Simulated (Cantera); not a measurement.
Cantera run:

```python
import numpy as np
import cantera as ct

gas_names = """
    FeCL2 O
""".split()
cond_names = """
    Fe2O3(s) FeCL3(s) FeCL3(L)
""".split()


def load(file, names, dense=False):
    # The tables refer to 1 bar. Condensed volumes are neglected.
    table = {s.name: s for s in ct.Species.list_from_file(file)}
    out = []
    for n in names:
        d = dict(table[n].input_data)
        d["thermo"] = dict(d["thermo"], **{"reference-pressure": 1e5})
        if dense:
            d["equation-of-state"] = {"model": "constant-volume", "density": "1e6 g/cm^3"}
        out.append(ct.Species.from_dict(d))
    return out


species = {s.name: s for s in load("nasa_gas.yaml", gas_names) + load("nasa_condensed.yaml", cond_names)}
# Each term lists the table entries of one substance; the one whose range holds T is used.
reactions = {
    'Fe2O3 + 4 FeCl3 = 6 FeCl2(g) + 3 O(g)':
        [(-1, ['Fe2O3(s)']), (-4, ['FeCL3(s)', 'FeCL3(L)']), (6, ['FeCL2']), (3, ['O'])],
}


def pick(names, T):
    return next(species[n] for n in names if species[n].thermo.min_temp <= T <= species[n].thermo.max_temp)


results = []
for label, terms in reactions.items():
    print(label)
    print("     T/K   dH/kJ  dS/(J/K)   dG/kJ   log10 K")
    for T in [425, 525, 625, 725, 825, 925]:
        used = [(nu, pick(names, T)) for nu, names in terms]
        dH = sum(nu * s.thermo.h(T) for nu, s in used) / 1e6
        dS = sum(nu * s.thermo.s(T) for nu, s in used) / 1e3
        dG = dH - T * dS / 1e3
        logK = -dG * 1e6 / (ct.gas_constant * T * np.log(10))
        results.append((label, T, dH, dS, dG, logK, [s.name for _, s in used]))
        print(f"{T:8g} {dH:8.1f} {dS:8.1f} {dG:8.1f} {logK:8.2f}")
```

Result:

```
Fe2O3 + 4 FeCl3 = 6 FeCl2(g) + 3 O(g)
     T/K   dH/kJ  dS/(J/K)   dG/kJ   log10 K
     425   2310.8   1584.6   1637.3  -201.23
     525   2293.9   1549.1   1480.6  -147.31
     625   2099.3   1211.9   1341.9  -112.15
     725   2074.0   1174.3   1222.6   -88.09
     825   2047.8   1140.4   1106.9   -70.08
     925   2021.3   1110.1    994.4   -56.15
```

Standard-state values (1 bar) from the NASA 1993 polynomials, evaluated with Cantera. Condensed species are held in their standard states even where they would react or evaporate.
